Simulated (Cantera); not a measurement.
What does this Cantera script print?

```python
import numpy as np
import cantera as ct

gas = ct.Solution("gri30.yaml")
gas.TPX = 725, 101325, {'C2H4': 1, 'O2': 6.12, 'N2': 23}
inlet = ct.Reservoir(gas, clone=True)
gas.equilibrate("HP")  # start burning
reactor = ct.IdealGasConstPressureReactor(gas, energy="on", clone=False)
exhaust = ct.Reservoir(gas, clone=True)
tau = [0.059, 0.023, 0.009, 0.0035, 0.0014, 0.00054, 0.00021, 8.2e-05, 3.2e-05][0]
for a, b in ((inlet, reactor), (reactor, exhaust)):
    ct.MassFlowController(a, b, mdot=lambda t: reactor.mass / tau)
net = ct.ReactorNet([reactor])
show = ['C2H4', 'O2', 'C2H', 'CO', 'HCO', 'N2O', 'H2']

rows = []
print(f"{'tau/s':>10s}{'T/K':>9s}" + "".join(f"{s:>11s}" for s in show))
for tau in [0.059, 0.023, 0.009, 0.0035, 0.0014, 0.00054, 0.00021, 8.2e-05, 3.2e-05]:
    net.initial_time = 0.0
    net.advance(30 * tau)
    before = gas.X
    net.advance(40 * tau)
    drift = np.max(np.abs(gas.X - before) / (gas.X + 1e-9))
    rows.append([gas.T, *gas[show].X, drift])
    print(f"{tau:10.3e}{gas.T:9.1f}" + "".join(f"{x:11.3e}" for x in gas[show].X))
```

Output:

```
     tau/s      T/K       C2H4         O2        C2H         CO        HCO        N2O         H2
 5.900e-02   1913.1  4.099e-06  1.032e-01  2.871e-09  7.304e-04  1.788e-08  5.811e-07  1.292e-04
 2.300e-02   1903.2  7.127e-06  1.032e-01  4.850e-09  1.297e-03  4.922e-08  6.951e-07  2.250e-04
 9.000e-03   1886.7  1.211e-05  1.033e-01  7.724e-09  2.282e-03  1.356e-07  7.147e-07  3.905e-04
 3.500e-03   1860.2  2.081e-05  1.035e-01  1.176e-08  3.929e-03  3.739e-07  6.483e-07  6.592e-04
 1.400e-03   1821.4  3.652e-05  1.040e-01  1.699e-08  6.440e-03  9.845e-07  5.506e-07  1.041e-03
 5.400e-04   1763.9  7.113e-05  1.054e-01  2.423e-08  1.048e-02  2.634e-06  4.493e-07  1.558e-03
 2.100e-04   1686.8  1.609e-04  1.085e-01  3.475e-08  1.698e-02  6.874e-06  3.541e-07  2.162e-03
 8.200e-05   1583.6  5.064e-04  1.161e-01  5.702e-08  2.782e-02  1.804e-05  2.289e-07  3.062e-03
 3.200e-05    725.0  3.320e-02  2.032e-01 -1.805e-36  3.528e-15  2.186e-23  4.610e-21  5.938e-16
```

Model: GRI-Mech 3.0 (53 species, 325 reactions), integrated in Cantera. GRI-Mech 3.0 was tuned for natural gas; its chemistry of ethylene as a main component is partial and can be far from experiment.
